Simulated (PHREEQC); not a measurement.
PHREEQC input (ion-association model, wateq4f.dat):

```
SOLUTION_MASTER_SPECIES
  Tma  Tma+  0  Tma  74.145  # tetramethylammonium, taken as a free cation
SOLUTION_SPECIES
  Tma+ = Tma+
    -log_k 0
    -gamma 4.0 0
SOLUTION 1
  temp 20
  units mol/kgw
  pH 7 charge
  Tma 0.03
  F 8.8e-05
  Cs 8.8e-05
  I 0.022
END
```

Output (species under 1e-10 mol/kgw left out):

```
Initial solution 1.

-----------------------------Solution composition------------------------------

	Elements           Molality       Moles

	Cs                8.800e-05   8.800e-05
	F                 8.800e-05   8.800e-05
	I                 2.200e-02   2.200e-02
	Tma               3.000e-02   3.000e-02

----------------------------Description of solution----------------------------

                                       pH  =  11.999      Charge balance
                                       pe  =   4.000
                        Activity of water  =   0.999
                 Ionic strength (mol/kgw)  =   3.009e-02
                       Mass of water (kg)  =   1.000e+00
                 Total alkalinity (eq/kg)  =   8.000e-03
                       Temperature (°C)  =  20.00
                  Electrical balance (eq)  =  -2.733e-13
 Percent error, 100*(Cat-|An|)/(Cat+|An|)  =  -0.00
                               Iterations  =   6
                                  Total H  = 1.110204e+02
                                  Total O  = 5.551422e+01

----------------------------Distribution of species----------------------------

                                               Log       Log       Log    mole V
   Species          Molality    Activity  Molality  Activity     Gamma  cm³/mol

   OH-             8.000e-03   6.760e-03    -2.097    -2.170    -0.073     (0)
   H2O             5.551e+01   9.990e-01     1.744    -0.000     0.000     18.05
Cs            8.800e-05
   Cs+             8.800e-05   7.487e-05    -4.056    -4.126    -0.070     (0)
F             8.800e-05
   F-              8.800e-05   7.436e-05    -4.056    -4.129    -0.073     (0)
I             2.200e-02
   I-              2.200e-02   1.872e-02    -1.658    -1.728    -0.070     (0)
Tma           3.000e-02
   Tma+            3.000e-02   2.545e-02    -1.523    -1.594    -0.071     (0)

------------------------------Saturation indices-------------------------------

  Phase               SI** log IAP   log K(293 K,   1 atm)

  H2(g)           -32.00    -35.13   -3.13  H2
  H2O(g)           -1.64     -0.00    1.64  H2O
  O2(g)           -20.92    -23.77   -2.85  O2

**For a gas, SI = log10(fugacity). Fugacity = pressure * phi / 1 atm.
  For ideal gases, phi = 1.
```

No solid was allowed to form. Species that the database lacks are ignored. (CH3)4N+ isn't in the database: it is added as a free cation with an ion size of 4 Å. Rows of some solids may be left out of the saturation table. The pe isn't typed and stays at its default of 4, so the indices of metals, sulfur and redox gases mean little.
